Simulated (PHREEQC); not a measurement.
Dissolve 0.0024 mol HF, 3.5e-06 mol (CH3)4NF, 0.0026 mol (NH4)2SiF6 and 0.0048 mol H3PO4 per kg of water at 20 °C. Closed to the air; pH follows from the charge balance.

Equilibrium calculation in PHREEQC: ion-association model, wateq4f.dat.

### Question
The ionic strength comes out as 0.0114 mol/kgw. What activity coefficients do HF2-, NH4+, F-, SiF6-2, H+ get?

### Answer
HF2- 0.90, NH4+ 0.90, F- 0.90, SiF6-2 0.65, H+ 0.91.

Precipitation was switched off in this run. The solution is supersaturated, for example in Quartz (slow to form), so a real one may precipitate; this is no full list. (CH3)4N+ isn't in the database: it is added as a free cation with an ion size of 4 Å. H3PO4, which wateq4f.dat lacks, is added to it with the constant of phreeqc.dat. SiF6-2 is the database's only silicon fluoride.
